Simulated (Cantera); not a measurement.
A perfectly stirred reactor is fed with C₂H₆ : O₂ : N₂ = 1 : 8.14 : 30.6 (molar parts), equivalence ratio 0.43, at 16.8 atm; it is adiabatic with a 350 K inlet, and is followed from long to short residence time, starting on the burning branch (τ in s: 0.029, 0.011, 0.0045, 0.0017, 0.00068, 0.00027, 0.0001, 4.1e-05, 1.6e-05).

Detailed kinetics in Cantera: GRI-Mech 3.0 (53 species, 325 reactions). The pressure lies above the range GRI-Mech 3.0 was tuned for (to about 10 atm).

**Question.** What does this change do: pressure from 16.8 atm to 4.93 atm?

**Answer.** 
```
quantity                                                                      before                               after
------------------------------------------------  ----------------------------------  ----------------------------------
blow-out, bracketed by the residence times tried  burning at 11.0 ms, out at 4.50 ms  burning at 11.0 ms, out at 4.50 ms
x(C₂H₆) at τ = 29.0 ms                                                       3.50e-5                             1.99e-5
x(O₂) at τ = 29.0 ms                                                           0.117                               0.116
x(CH₃) at τ = 29.0 ms                                                        7.01e-7                             1.32e-6
x(C₂H₂) at τ = 29.0 ms                                                       8.07e-6                             4.48e-6
x(CO) at τ = 29.0 ms                                                         0.00222                             0.00151
x(C₂H₆) at τ = 0.680 ms                                                       0.0252                              0.0252
x(O₂) at τ = 0.680 ms                                                          0.205                               0.205
x(CH₃) at τ = 0.680 ms                                                        <1e-12                              <1e-12
x(C₂H₂) at τ = 0.680 ms                                                       <1e-12                              <1e-12
x(CO) at τ = 0.680 ms                                                         <1e-12                              <1e-12
```

**Question.** What does this change do: pressure from 16.8 atm to 0.326 atm?

**Answer.** 
| quantity | before | after |
|---|---|---|
| blow-out, bracketed by the residence times tried | burning at 11.0 ms, out at 4.50 ms | burning at 4.50 ms, out at 1.70 ms |
| x(C₂H₆) at τ = 29.0 ms | 3.50e-5 | 1.66e-5 |
| x(O₂) at τ = 29.0 ms | 0.117 | 0.116 |
| x(CH₃) at τ = 29.0 ms | 7.01e-7 | 3.84e-6 |
| x(C₂H₂) at τ = 29.0 ms | 8.07e-6 | 5.58e-7 |
| x(CO) at τ = 29.0 ms | 0.00222 | 0.00205 |
| x(C₂H₆) at τ = 0.680 ms | 0.0252 | 0.0252 |
| x(O₂) at τ = 0.680 ms | 0.205 | 0.205 |
| x(CH₃) at τ = 0.680 ms | <1e-12 | <1e-12 |
| x(C₂H₂) at τ = 0.680 ms | <1e-12 | <1e-12 |
| x(CO) at τ = 0.680 ms | <1e-12 | <1e-12 |
